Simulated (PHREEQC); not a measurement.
PHREEQC input (ion-association model, wateq4f.dat):

```
SOLUTION_SPECIES
  PO4-3 + 3H+ = H3PO4  # constants of phreeqc.dat
    -log_k 21.721
    -delta_h -10.1 kJ
SOLUTION 1
  temp 25
  units mol/kgw
  pH 7 charge
  S(6) 0.225
  Ni 0.055
  K 0.34046
  P 0.00046
END
```

Output:

```
Initial solution 1.

-----------------------------Solution composition------------------------------

	Elements           Molality       Moles

	K                 3.405e-01   3.405e-01
	Ni                5.500e-02   5.500e-02
	P                 4.600e-04   4.600e-04
	S(6)              2.250e-01   2.250e-01

----------------------------Description of solution----------------------------

                                       pH  =   5.375      Charge balance
                                       pe  =   4.000
                        Activity of water  =   0.991
                 Ionic strength (mol/kgw)  =   4.930e-01
                       Mass of water (kg)  =   1.000e+00
                 Total alkalinity (eq/kg)  =   7.350e-17
                       Temperature (°C)  =  25.00
                  Electrical balance (eq)  =  -2.220e-16
 Percent error, 100*(Cat-|An|)/(Cat+|An|)  =  -0.00
                               Iterations  =   9
                                  Total H  = 1.110134e+02
                                  Total O  = 5.640806e+01

----------------------------Distribution of species----------------------------

                                               Log       Log       Log    mole V
   Species          Molality    Activity  Molality  Activity     Gamma  cm³/mol

   H+              5.508e-06   4.212e-06    -5.259    -5.375    -0.116      0.00
   OH-             3.716e-09   2.355e-09    -8.430    -8.628    -0.198     (0)
   H2O             5.551e+01   9.909e-01     1.744    -0.004     0.000     18.07
H(0)          2.243e-22
   H2              1.121e-22   1.256e-22   -21.950   -21.901     0.049     (0)
K             3.405e-01
   K+              2.868e-01   1.848e-01    -0.542    -0.733    -0.191     (0)
   KSO4-           5.368e-02   3.718e-02    -1.270    -1.430    -0.159     (0)
   KHPO4-          2.321e-06   1.607e-06    -5.634    -5.794    -0.159     (0)
Ni            5.500e-02
   NiSO4           3.232e-02   3.621e-02    -1.490    -1.441     0.049     (0)
   Ni+2            2.248e-02   6.487e-03    -1.648    -2.188    -0.540     (0)
   Ni(SO4)2-2      1.929e-04   5.567e-05    -3.715    -4.254    -0.540     (0)
   NiOH+           2.874e-07   2.106e-07    -6.541    -6.676    -0.135     (0)
   Ni(OH)2         3.204e-11   3.590e-11   -10.494   -10.445     0.049     (0)
   Ni(OH)3-        1.152e-16   8.444e-17   -15.939   -16.073    -0.135     (0)
O(0)          0.000e+00
   O2              0.000e+00   0.000e+00   -48.635   -48.586     0.049     (0)
P             4.600e-04
   H2PO4-          4.369e-04   3.026e-04    -3.360    -3.519    -0.159     (0)
   HPO4-2          2.063e-05   4.460e-06    -4.685    -5.351    -0.665     (0)
   KHPO4-          2.321e-06   1.607e-06    -5.634    -5.794    -0.159     (0)
   H3PO4           1.675e-07   1.877e-07    -6.776    -6.727     0.049     (0)
   PO4-3           1.498e-11   4.773e-13   -10.824   -12.321    -1.497     (0)
S(6)          2.250e-01
   SO4-2           1.386e-01   2.863e-02    -0.858    -1.543    -0.685     (0)
   KSO4-           5.368e-02   3.718e-02    -1.270    -1.430    -0.159     (0)
   NiSO4           3.232e-02   3.621e-02    -1.490    -1.441     0.049     (0)
   Ni(SO4)2-2      1.929e-04   5.567e-05    -3.715    -4.254    -0.540     (0)
   HSO4-           1.757e-05   1.172e-05    -4.755    -4.931    -0.176     (0)

------------------------------Saturation indices-------------------------------

  Phase               SI** log IAP   log K(298 K,   1 atm)

  Bunsenite        -3.89      8.56   12.45  NiO
  H2(g)           -18.75    -21.90   -3.15  H2
  H2O(g)           -1.51     -0.00    1.51  H2O
  Morenosite       -1.40     -3.76   -2.36  NiSO4:7H2O
  Ni(OH)2          -2.24      8.56   10.80  Ni(OH)2
  Ni3(PO4)2         0.09    -31.21  -31.30  Ni3(PO4)2
  Ni4(OH)6SO4     -10.07     21.93   32.00  Ni4(OH)6SO4
  O2(g)           -45.69    -48.59   -2.89  O2
  Retgersite       -1.71     -3.75   -2.04  NiSO4:6H2O

**For a gas, SI = log10(fugacity). Fugacity = pressure * phi / 1 atm.
  For ideal gases, phi = 1.
```

Precipitation was switched off in this run. Saturation is exceeded, for instance for Ni3(PO4)2; the values hold only as long as no solid forms. H3PO4, which wateq4f.dat lacks, is added to it with the constant of phreeqc.dat. The database has no phosphate complexes of Ni. Rows of some solids may be left out of the saturation table. The pe isn't typed and stays at its default of 4, so the indices of metals, sulfur and redox gases mean little.
